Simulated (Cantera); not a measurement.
Charge: 1 mol TiO₂, 5.8 mol CH₄, 13 mol N₂, at 2248.15 K and 1.00 Torr.

Method: chemical equilibrium by Gibbs-energy minimisation in Cantera with the NASA 1993 tables (ideal gas, pure condensed phases). Candidate condensed phases: C, C₆H₆, C₇H₈, C₈H₁₈, H₂O, Ti, TiC, TiN, TiO, TiO₂, Ti₂O₃, Ti₃O₅, Ti₄O₇; 139 gas species. TiC: taken at fixed stoichiometry. The numbers say what is thermodynamically allowed, not how fast it happens.

What is the equilibrium state?


| Quantity | Value |
|---|---|
| x(N₂) | 0.452 |
| x(H₂) | 0.343 |
| x(H) | 0.118 |
| x(CO) | 0.0707 |
| x(HCN) | 0.0138 |
| x(HNC) | 0.00117 |
| x(C₂H₂ (acetylene)) | 0.00114 |
| x(CN) | 0.000185 |
| x(Ti) | 4.07e-5 |
| n(C(graphite)) | 2.31 mol |
| n(TiC(s)) | 0.999 mol |
| gas amount | 28.27 mol |
| log10 activity of Ti(l) (absent) | -3.52 |
| log10 activity of Ti₂O₃(l) (absent) | -18.90 |
| log10 activity of Ti₃O₅(l) (absent) | -31.28 |
